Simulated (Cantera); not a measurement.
A Cantera script and what it prints.

```python
import numpy as np
import cantera as ct

gas_names = [...]  # 123 gases of nasa_gas.yaml made of C, H, O, Si
cond_names = """
    C(gr) C6H6(L) C7H8(L) C8H18(L),n-octa H2O(s) H2O(L) Si(cr) Si(L) SiC(b) SiO2(Lqz) SiO2(hqz) SiO2(L)
""".split()


# ... load() reads the species with a 1 bar reference pressure and builds the phases ...
atoms = {
    'HMDSO': {'Si': 2, 'C': 6, 'H': 18, 'O': 1},
    'H2O': {'H': 2, 'O': 1},
}
top_T = {'C(gr)': 4500, 'SiC(b)': 3050}  # K; cautious upper limits of use, not melting points


# ... equilibrate(T, P, feed) seeds the gas with the atoms and calls Mixture.equilibrate('TP', solver="vcs", rtol=1e-11, max_steps=5000) ...
results = []
feed = {'HMDSO': 1, 'H2O': 0.63}  # mol
for P in [5, 26, 140, 710, 3700, 19000, 100000]:
    for T in [650, 725, 800, 875, 950, 1025, 1100, 1175, 1250, 1325, 1400]:
        mix = equilibrate(T, P, feed)
        results.append((T, P, feed, dict(zip(mix.species_names, mix.species_moles))))

for T, P, feed, n in results:
    print(f"{T:7g} {P:10.4g}  " + (" + ".join(c for c in cond_names if n.get(c, 0) > 1e-12) or "gas only"))
```

Output:

```
    650          5  C(gr) + SiC(b) + SiO2(Lqz)
    725          5  C(gr) + SiC(b) + SiO2(Lqz)
    800          5  C(gr) + SiC(b) + SiO2(Lqz)
    875          5  C(gr) + SiC(b) + SiO2(hqz)
    950          5  C(gr) + SiC(b) + SiO2(hqz)
   1025          5  C(gr) + SiC(b) + SiO2(hqz)
   1100          5  C(gr) + SiC(b) + SiO2(hqz)
   1175          5  C(gr) + SiC(b)
   1250          5  C(gr) + SiC(b)
   1325          5  C(gr) + SiC(b)
   1400          5  C(gr) + SiC(b)
    650         26  C(gr) + SiC(b) + SiO2(Lqz)
    725         26  C(gr) + SiC(b) + SiO2(Lqz)
    800         26  C(gr) + SiC(b) + SiO2(Lqz)
    875         26  C(gr) + SiC(b) + SiO2(hqz)
    950         26  C(gr) + SiC(b) + SiO2(hqz)
   1025         26  C(gr) + SiC(b) + SiO2(hqz)
   1100         26  C(gr) + SiC(b) + SiO2(hqz)
   1175         26  C(gr) + SiC(b) + SiO2(hqz)
   1250         26  C(gr) + SiC(b)
   1325         26  C(gr) + SiC(b)
   1400         26  C(gr) + SiC(b)
    650        140  C(gr) + SiC(b) + SiO2(Lqz)
    725        140  C(gr) + SiC(b) + SiO2(Lqz)
    800        140  C(gr) + SiC(b) + SiO2(Lqz)
    875        140  C(gr) + SiC(b) + SiO2(hqz)
    950        140  C(gr) + SiC(b) + SiO2(hqz)
   1025        140  C(gr) + SiC(b) + SiO2(hqz)
   1100        140  C(gr) + SiC(b) + SiO2(hqz)
   1175        140  C(gr) + SiC(b) + SiO2(hqz)
   1250        140  C(gr) + SiC(b) + SiO2(hqz)
   1325        140  C(gr) + SiC(b)
   1400        140  C(gr) + SiC(b)
    650        710  C(gr) + SiC(b) + SiO2(Lqz)
    725        710  C(gr) + SiC(b) + SiO2(Lqz)
    800        710  C(gr) + SiC(b) + SiO2(Lqz)
    875        710  C(gr) + SiC(b) + SiO2(hqz)
    950        710  C(gr) + SiC(b) + SiO2(hqz)
   1025        710  C(gr) + SiC(b) + SiO2(hqz)
   1100        710  C(gr) + SiC(b) + SiO2(hqz)
   1175        710  C(gr) + SiC(b) + SiO2(hqz)
   1250        710  C(gr) + SiC(b) + SiO2(hqz)
   1325        710  C(gr) + SiC(b) + SiO2(hqz)
   1400        710  C(gr) + SiC(b)
    650       3700  C(gr) + SiC(b) + SiO2(Lqz)
    725       3700  C(gr) + SiC(b) + SiO2(Lqz)
    800       3700  C(gr) + SiC(b) + SiO2(Lqz)
    875       3700  C(gr) + SiC(b) + SiO2(hqz)
    950       3700  C(gr) + SiC(b) + SiO2(hqz)
   1025       3700  C(gr) + SiC(b) + SiO2(hqz)
   1100       3700  C(gr) + SiC(b) + SiO2(hqz)
   1175       3700  C(gr) + SiC(b) + SiO2(hqz)
   1250       3700  C(gr) + SiC(b) + SiO2(hqz)
   1325       3700  C(gr) + SiC(b) + SiO2(hqz)
   1400       3700  C(gr) + SiC(b) + SiO2(hqz)
    650    1.9e+04  C(gr) + SiC(b) + SiO2(Lqz)
    725    1.9e+04  C(gr) + SiC(b) + SiO2(Lqz)
    800    1.9e+04  C(gr) + SiC(b) + SiO2(Lqz)
    875    1.9e+04  C(gr) + SiC(b) + SiO2(hqz)
    950    1.9e+04  C(gr) + SiC(b) + SiO2(hqz)
   1025    1.9e+04  C(gr) + SiC(b) + SiO2(hqz)
   1100    1.9e+04  C(gr) + SiC(b) + SiO2(hqz)
   1175    1.9e+04  C(gr) + SiC(b) + SiO2(hqz)
   1250    1.9e+04  C(gr) + SiC(b) + SiO2(hqz)
   1325    1.9e+04  C(gr) + SiC(b) + SiO2(hqz)
   1400    1.9e+04  C(gr) + SiC(b) + SiO2(hqz)
    650      1e+05  C(gr) + SiC(b) + SiO2(Lqz)
    725      1e+05  C(gr) + SiC(b) + SiO2(Lqz)
    800      1e+05  C(gr) + SiC(b) + SiO2(Lqz)
    875      1e+05  C(gr) + SiC(b) + SiO2(hqz)
    950      1e+05  C(gr) + SiC(b) + SiO2(hqz)
   1025      1e+05  C(gr) + SiC(b) + SiO2(hqz)
   1100      1e+05  C(gr) + SiC(b) + SiO2(hqz)
   1175      1e+05  C(gr) + SiC(b) + SiO2(hqz)
   1250      1e+05  C(gr) + SiC(b) + SiO2(hqz)
   1325      1e+05  C(gr) + SiC(b) + SiO2(hqz)
   1400      1e+05  C(gr) + SiC(b) + SiO2(hqz)
```

These are equilibrium values from Cantera (NASA tables, ideal gas, pure condensed phases), not measurements of a reactor. The feed counts by its element totals alone. Mutual solubility and eutectic melting of coexisting phases are not modelled. The tables hold silica as quartz up to 1696 K and as liquid above; real silica turns to tridymite and cristobalite and melts near 1996 K. Gases not in the tables: Si(OH)4.
